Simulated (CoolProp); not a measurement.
The fluid at 390.62 K and 3.69 MPa flows at 0.072 m/s in a round tube of 25 mm bore and 1.5 µm roughness, fully developed (64/Re and Nu = 3.66 if laminar; Colebrook and Gnielinski if turbulent). The same conditions are run with several fluids, on thermodynamics alone (safety and materials aside).

The numbers come from the reference Helmholtz-energy equation of state of each fluid (c-C4F8 (RC318): Platzer 1990; normal hydrogen: Leachman 2009; R1234ze(E): Thol 2016; C3F8 (R218): Lemmon 2006; C2F6 (R116): Lemmon 2006) in CoolProp. The equations of Platzer and Polt are older, rougher fits.

Question: Rank c-C4F8 (RC318), normal hydrogen, R1234ze(E), C3F8 (R218), C2F6 (R116) by Reynolds number, highest first.

Answer: C3F8 (R218) (25400), R1234ze(E) (20900), c-C4F8 (RC318) (19800), C2F6 (R116) (15000), normal hydrogen (377)

| fluid | Darcy friction factor | pressure drop (Pa/m) | heat-transfer coefficient (W/(m² K)) | mass flow (kg/h) |
|---|---|---|---|---|
| c-C4F8 (RC318) | 0.0261 | 2.63 | 187 | 124 |
| normal hydrogen | 0.170 | 0.0396 | 33.8 | 0.286 |
| R1234ze(E) | 0.0257 | 0.669 | 105 | 31.9 |
| C3F8 (R218) | 0.0246 | 0.860 | 86.3 | 42.9 |
| C2F6 (R116) | 0.0279 | 0.528 | 44.7 | 23.2 |

Transport values come from each fluid's own correlations; those of c-C4F8 (RC318), R1234ze(E), C3F8 (R218), C2F6 (R116) are estimates that may be off by 10 % or more.
